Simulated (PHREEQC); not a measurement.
PHREEQC input (ion-association model, phreeqc.dat):

```
SOLUTION 1
  temp 25
  units mmol/kgw
  pH 7 charge
  Si 7.4
  Na 14.8
END
```

Output (species under 1e-08 mol/kgw left out):

```
Initial solution 1.

-----------------------------Solution composition------------------------------

	Elements           Molality       Moles

	Na                1.480e-02   1.480e-02
	Si                7.400e-03   7.400e-03

----------------------------Description of solution----------------------------

                                       pH  =  11.788      Charge balance
                                       pe  =   4.000
    Specific Conductance (µS/cm,  25°C)  = 1961
                        Density (g/cm³)  =   0.99805
                               Volume (L)  =   1.00312
                        Activity of water  =   1.000
                 Ionic strength (mol/kgw)  =   1.521e-02
                       Mass of water (kg)  =   1.000e+00
                 Total alkalinity (eq/kg)  =   1.480e-02
                       Temperature (°C)  =  25.00
                  Electrical balance (eq)  =  -1.174e-15
 Percent error, 100*(Cat-|An|)/(Cat+|An|)  =  -0.00
                               Iterations  =   8
                                  Total H  = 1.110413e+02
                                  Total O  = 5.554287e+01

----------------------------Distribution of species----------------------------

                                               Log       Log       Log    mole V
   Species          Molality    Activity  Molality  Activity     Gamma  cm³/mol

   OH-             7.056e-03   6.216e-03    -2.151    -2.207    -0.055     -4.01
   H2O             5.551e+01   9.995e-01     1.744    -0.000     0.000     18.07
Na            1.480e-02
   Na+             1.480e-02   1.311e-02    -1.830    -1.882    -0.053     -1.35
Si            7.400e-03
   H3SiO4-         6.922e-03   6.111e-03    -2.160    -2.214    -0.054     28.06
   H2SiO4-2        4.108e-04   2.554e-04    -3.386    -3.593    -0.206     (0)
   H4SiO4          6.722e-05   6.745e-05    -4.173    -4.171     0.002     52.08

------------------------------Saturation indices-------------------------------

  Phase               SI** log IAP   log K(298 K,   1 atm)

  Chalcedony       -0.62     -4.17   -3.55  SiO2
  H2(g)           -31.63    -34.73   -3.10  H2
  H2O(g)           -1.50     -0.00    1.50  H2O
  O2(g)           -20.03    -22.93   -2.89  O2
  Quartz           -0.19     -4.17   -3.98  SiO2
  SiO2(a)          -1.46     -4.17   -2.71  SiO2

**For a gas, SI = log10(fugacity). Fugacity = pressure * phi / 1 atm.
  For ideal gases, phi = 1.
```

No solid was allowed to form. Rows of some solids may be left out of the saturation table. The pe isn't typed and stays at its default of 4, so the indices of metals, sulfur and redox gases mean little. The printed conductance leaves out ions that have no diffusion coefficient in the database.
